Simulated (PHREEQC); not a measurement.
**Acid mine or pickling water**

Synthetic water in mg/kgw, 25 °C, pH 2.92, pe 12.6:

| constituent | mg/kgw |
|---|---|
| Na | 1150 |
| K | 118 |
| Ca | 54.7 |
| Mg | 285 |
| Cl | 176 |
| S(6) as SO4 | 4580 |
| Al | 208 |
| O(0) (dissolved oxygen) | 8.32 |
| Sr | 7.32 |

Valence states are taken as typed.

Model: ion-association model, wateq4f.dat, run in PHREEQC.

Each row changes one thing in this solution. Precipitation was switched off in this run.

```json
[
 {"case": "as made", "ionic strength (mol/kgw)": "0.108", "Na+ (mol/kgw)": "0.0476", "SO4-2 (mol/kgw)": "0.0284", "Mg+2 (mol/kgw)": "0.00603", "MgSO4 (mol/kgw)": "0.00569", "AlSO4+ (mol/kgw)": "0.00526", "SI of Celestite (SrSO4)": "-0.09", "SI of Gypsum (CaSO4:2H2O)": "-0.94"},
 {"case": "temperature from 25 to 70 °C at the same typed pH", "ionic strength (mol/kgw)": "0.0948", "Na+ (mol/kgw)": "?", "SO4-2 (mol/kgw)": "?", "Mg+2 (mol/kgw)": "?", "MgSO4 (mol/kgw)": "0.00779", "AlSO4+ (mol/kgw)": "0.00539", "SI of Celestite (SrSO4)": "-0.02", "SI of Gypsum (CaSO4:2H2O)": "-0.96"},
 {"case": "all concentrations times 4 at the same typed pH", "ionic strength (mol/kgw)": "0.373", "Na+ (mol/kgw)": "?", "SO4-2 (mol/kgw)": "0.0940", "Mg+2 (mol/kgw)": "0.0194", "MgSO4 (mol/kgw)": "0.0275", "AlSO4+ (mol/kgw)": "0.0173", "SI of Celestite (SrSO4)": "+0.62", "SI of Gypsum (CaSO4:2H2O)": "-0.24"},
 {"case": "S(6) from 4580 to 2290 mg/kgw", "ionic strength (mol/kgw)": "0.0808", "Na+ (mol/kgw)": "0.0489", "SO4-2 (mol/kgw)": "0.0111", "Mg+2 (mol/kgw)": "0.00814", "MgSO4 (mol/kgw)": "0.00358", "AlSO4+ (mol/kgw)": "0.00539", "SI of Celestite (SrSO4)": "?", "SI of Gypsum (CaSO4:2H2O)": "-1.15"}
]
```

### Question
Fill in the missing entries.

### Answer

- temperature from 25 to 70 °C at the same typed pH, Na+ (mol/kgw): 0.0475
- temperature from 25 to 70 °C at the same typed pH, SO4-2 (mol/kgw): 0.0237
- temperature from 25 to 70 °C at the same typed pH, Mg+2 (mol/kgw): 0.00393
- all concentrations times 4 at the same typed pH, Na+ (mol/kgw): 0.180
- S(6) from 4580 to 2290 mg/kgw, SI of Celestite (SrSO4): -0.31

Species that the database lacks are ignored. Some of these states are supersaturated (in Celestite, for instance). At this temperature some constants are extrapolated from 25 °C, and those without enthalpy data are left unchanged.
